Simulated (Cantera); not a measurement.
Input: 1 mol CF4, 0.92 mol H2, held at 3177 °C and 0.140 bar.

Equilibrium computed with Cantera from the NASA thermochemical tables; the gas is ideal and each condensed phase is pure. Candidate condensed phases: C, C6H6, C7H8, C8H18; 95 gas species. Equilibrium is a limit: real reactors are often held back by kinetics, nucleation or transport.

Base state: F 0.428, HF 0.405, CF 0.0719, C3 0.0389, H 0.0236, CF2 0.0145, C 0.00970, C2 0.00663 (mole fractions); condensed: gas only.

Question: What changes in the equilibrium state with this change: pressure from 0.140 bar to 0.00120 bar?

Answer: 
```
species   before    after
-------  -------  -------
F          0.428    0.572
H         0.0236    0.241
C        0.00970    0.116
HF         0.405   0.0474
CF2       0.0145  2.28e-5
C3        0.0389  0.00491
CF        0.0719  0.00986
CF3      1.94e-5    <1e-9
C2F2     1.61e-5  2.60e-9
C2HF     5.68e-5  7.02e-8
```

Question: What changes in the equilibrium state with this change: H2 from 0.92 to 5.2 mol?

Answer: 
```
species              before    after
-----------------  --------  -------
H                    0.0236    0.450
HF                    0.405    0.381
H2                 0.000281    0.102
F                     0.428   0.0211
CF2                  0.0145  2.77e-5
CF                   0.0719  0.00278
C3                   0.0389   0.0187
CF3                 1.94e-5  1.83e-9
C2F2                1.61e-5  2.41e-8
CH2                 9.17e-8  2.62e-5
C2H2 (vinylidene)   1.77e-7  3.96e-5
C2H2 (acetylene)    2.29e-5  0.00513
```

Question: What changes in the equilibrium state with this change: pressure from 0.140 bar to 1.00 bar?

Answer: 
```
species            before     after
----------------  -------  --------
HF                  0.405     0.481
F                   0.428     0.317
CF2                0.0145    0.0877
H                  0.0236   0.00528
C3                 0.0389    0.0197
CF                 0.0719    0.0819
CF4               4.24e-7   7.19e-5
CF3               1.94e-5  0.000622
C2F2              1.61e-5  0.000150
C                 0.00970   0.00209
C(graphite), mol        0    0.0778
```
